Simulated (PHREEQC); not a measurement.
PHREEQC input (Pitzer model, pitzer.dat):

```
SOLUTION 1
  temp 25
  units mol/kgw
  pH 7 charge
  Cl 2.3
  Li 2.3
  S(6) 0.015
  K 0.03
END
```

Output (species under 1e-12 mol/kgw left out):

```
Initial solution 1.

-----------------------------Solution composition------------------------------

	Elements           Molality       Moles

	Cl                2.300e+00   2.300e+00
	K                 3.000e-02   3.000e-02
	Li                2.300e+00   2.300e+00
	S(6)              1.500e-02   1.500e-02

----------------------------Description of solution----------------------------

                                       pH  =   6.605      Charge balance
                                       pe  =   4.000
    Specific Conductance (µS/cm,  25°C)  = 134855
                        Density (g/cm³)  =   1.05001
                               Volume (L)  =   1.04772
                        Activity of water  =   0.906
                 Ionic strength (mol/kgw)  =   2.345e+00
                       Mass of water (kg)  =   1.000e+00
                 Total alkalinity (eq/kg)  =   2.154e-16
                       Temperature (°C)  =  25.00
                  Electrical balance (eq)  =  -2.949e-16
 Percent error, 100*(Cat-|An|)/(Cat+|An|)  =  -0.00
                               Iterations  =  10
                         Gamma iterations  =   5
                      Osmotic coefficient  =   1.18301
                         Density of water  =   0.99704
                                  Total H  = 1.110124e+02
                                  Total O  = 5.556622e+01

----------------------------Distribution of species----------------------------

                                                    MacInnes  MacInnes
                                MacInnes       Log       Log       Log    mole V
   Species          Molality    Activity  Molality  Activity     Gamma  cm³/mol

   OH-             1.752e-07   3.693e-08    -6.756    -7.433    -0.676     -0.14
   H+              1.326e-07   2.482e-07    -6.878    -6.605     0.272      0.00
   H2O             5.551e+01   9.057e-01     1.744    -0.043     0.000     18.07
Cl            2.300e+00
   Cl-             2.300e+00   1.312e+00     0.362     0.118    -0.244     19.39
K             3.000e-02
   K+              3.000e-02   2.897e-02    -1.523    -1.538    -0.015     10.50
Li            2.300e+00
   Li+             2.300e+00   3.915e+00     0.362     0.593     0.231     -0.21
S(6)          1.500e-02
   SO4-2           1.500e-02   3.853e-04    -1.824    -3.414    -1.590     21.86
   HSO4-           4.265e-08   9.111e-09    -7.370    -8.040    -0.670     41.49

------------------------------Saturation indices-------------------------------

  Phase               SI** log IAP   log K(298 K,   1 atm)

  Arcanite         -4.61     -6.49   -1.88  K2SO4
  H2O(g)           -1.55     -0.04    1.50  H2O
  Misenite        -65.03    -75.84  -10.81  K8H6(SO4)7
  Sylvite          -2.32     -1.42    0.90  KCl

**For a gas, SI = log10(fugacity). Fugacity = pressure * phi / 1 atm.
  For ideal gases, phi = 1.
```

Precipitation was switched off in this run. Rows of some solids may be left out of the saturation table. The pe isn't typed and stays at its default of 4, so the indices of metals, sulfur and redox gases mean little.
